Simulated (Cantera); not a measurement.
# Adiabatic ignition

An adiabatic, constant-pressure homogeneous reactor starts with 1.95 % C2H4, 9.43 % O2, 88.6 % N2, equivalence ratio 0.62, at 1498 K and 11300 Torr.

Detailed kinetics in Cantera: GRI-Mech 3.0 (53 species, 325 reactions). GRI-Mech 3.0 was tuned for natural gas; its chemistry of ethylene as a main component is partial and can be far from experiment. The pressure lies above the range GRI-Mech 3.0 was tuned for (to about 10 atm).

| t (s) | T (K) | x C2H4 | x O2 | x NO2 | x HCO | x H | x NO |
|---|---|---|---|---|---|---|---|
| 6.00e-6 | 1501 | 0.0188 | 0.0935 | <1e-12 | 4.09e-6 | 5.36e-5 | 7.78e-11 |
| 1.34e-5 | 1986 | <1e-12 | 0.0443 | 4.37e-8 | 7.92e-8 | 0.00108 | 8.16e-6 |
| 2.98e-5 | 2141 | <1e-12 | 0.0371 | 1.34e-7 | 2.62e-9 | 0.000195 | 2.60e-5 |
| 6.65e-5 | 2177 | <1e-12 | 0.0359 | 1.17e-7 | 9.58e-11 | 2.95e-5 | 3.58e-5 |
| 0.000148 | 2184 | <1e-12 | 0.0357 | 9.33e-8 | 1.38e-11 | 1.12e-5 | 4.29e-5 |
| 0.000330 | 2185 | <1e-12 | 0.0357 | 1.13e-7 | 1.04e-11 | 9.96e-6 | 5.44e-5 |
| 0.000736 | 2185 | <1e-12 | 0.0357 | 1.65e-7 | 1.04e-11 | 9.95e-6 | 7.97e-5 |
| 0.00164 | 2185 | <1e-12 | 0.0356 | 2.81e-7 | 1.04e-11 | 9.94e-6 | 0.000136 |
| 0.00366 | 2184 | <1e-12 | 0.0356 | 5.35e-7 | 1.04e-11 | 9.92e-6 | 0.000258 |
| 0.00815 | 2184 | <1e-12 | 0.0354 | 1.08e-6 | 1.03e-11 | 9.88e-6 | 0.000523 |
| 0.0182 | 2183 | <1e-12 | 0.0352 | 2.20e-6 | 1.02e-11 | 9.78e-6 | 0.00107 |
| 0.0405 | 2180 | <1e-12 | 0.0347 | 4.24e-6 | 9.95e-12 | 9.62e-6 | 0.00206 |
| 0.0903 | 2177 | <1e-12 | 0.0340 | 7.13e-6 | 9.65e-12 | 9.39e-6 | 0.00349 |
| 0.201 | 2174 | <1e-12 | 0.0334 | 9.50e-6 | 9.41e-12 | 9.20e-6 | 0.00467 |
| 0.449 | 2173 | <1e-12 | 0.0332 | 1.02e-5 | 9.35e-12 | 9.15e-6 | 0.00501 |
| 1.00 | 2173 | <1e-12 | 0.0332 | 1.02e-5 | 9.34e-12 | 9.15e-6 | 0.00502 |
x: mole fraction; the columns are a selection and need not sum to one.

```yaml
time_of_steepest_temperature_rise: 9.40 µs
temperature at 1.00 s: 2173 K
equilibrium_temperature: 2173 K
x(C2H4) at 1.00 s: <1e-12 (gas-phase equilibrium <1e-12)
x(O2) at 1.00 s: 0.0332 (gas-phase equilibrium 0.0332)
x(NO2) at 1.00 s: 1.02e-5 (gas-phase equilibrium 1.02e-5)
```
